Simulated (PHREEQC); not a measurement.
PHREEQC input (ion-association model, phreeqc.dat):

```
SOLUTION 1
  temp 25
  units mol/kgw
  pH 7 charge
  Cl 0.0011
  S(6) 0.001
  Fe(2) 0.001
END
```

Output (species under 1e-10 mol/kgw left out):

```
Initial solution 1.

-----------------------------Solution composition------------------------------

	Elements           Molality       Moles

	Cl                1.100e-03   1.100e-03
	Fe(2)             1.000e-03   1.000e-03
	S(6)              1.000e-03   1.000e-03

----------------------------Description of solution----------------------------

                                       pH  =   3.014      Charge balance
                                       pe  =   4.000
    Specific Conductance (µS/cm,  25°C)  = 640
                        Density (g/cm³)  =   0.99722
                               Volume (L)  =   1.00298
                        Activity of water  =   1.000
                 Ionic strength (mol/kgw)  =   4.650e-03
                       Mass of water (kg)  =   1.000e+00
                 Total alkalinity (eq/kg)  =  -1.100e-03
                       Temperature (°C)  =  25.00
                  Electrical balance (eq)  =   1.456e-14
 Percent error, 100*(Cat-|An|)/(Cat+|An|)  =   0.00
                               Iterations  =   5
                                  Total H  = 1.110135e+02
                                  Total O  = 5.551022e+01

----------------------------Distribution of species----------------------------

                                               Log       Log       Log    mole V
   Species          Molality    Activity  Molality  Activity     Gamma  cm³/mol

   H+              1.035e-03   9.678e-04    -2.985    -3.014    -0.029      0.00
   H2O             5.551e+01   9.999e-01     1.744    -0.000     0.000     18.07
Cl            1.100e-03
   Cl-             1.099e-03   1.021e-03    -2.959    -2.991    -0.032     18.11
   FeCl+           1.051e-06   9.768e-07    -5.978    -6.010    -0.032     (0)
Fe(2)         1.000e-03
   Fe+2            9.194e-04   6.933e-04    -3.036    -3.159    -0.123    -22.02
   FeSO4           7.896e-05   7.904e-05    -4.103    -4.102     0.000     18.97
   FeCl+           1.051e-06   9.768e-07    -5.978    -6.010    -0.032     (0)
   FeHSO4+         5.411e-07   5.029e-07    -6.267    -6.299    -0.032     (0)
   FeOH+           2.434e-10   2.265e-10    -9.614    -9.645    -0.031     (0)
S(6)          1.000e-03
   SO4-2           8.556e-04   6.412e-04    -3.068    -3.193    -0.125     14.65
   FeSO4           7.896e-05   7.904e-05    -4.103    -4.102     0.000     18.97
   HSO4-           6.492e-05   6.033e-05    -4.188    -4.219    -0.032     40.31
   FeHSO4+         5.411e-07   5.029e-07    -6.267    -6.299    -0.032     (0)

------------------------------Saturation indices-------------------------------

  Phase               SI** log IAP   log K(298 K,   1 atm)

  H2(g)           -14.08    -17.18   -3.10  H2
  H2O(g)           -1.50     -0.00    1.50  H2O
  Melanterite      -4.14     -6.35   -2.21  FeSO4:7H2O
  O2(g)           -55.13    -58.02   -2.89  O2

**For a gas, SI = log10(fugacity). Fugacity = pressure * phi / 1 atm.
  For ideal gases, phi = 1.
```

Precipitation was switched off in this run. Species that the database lacks are ignored. Rows of some solids may be left out of the saturation table. The pe isn't typed and stays at its default of 4, so the indices of metals, sulfur and redox gases mean little.
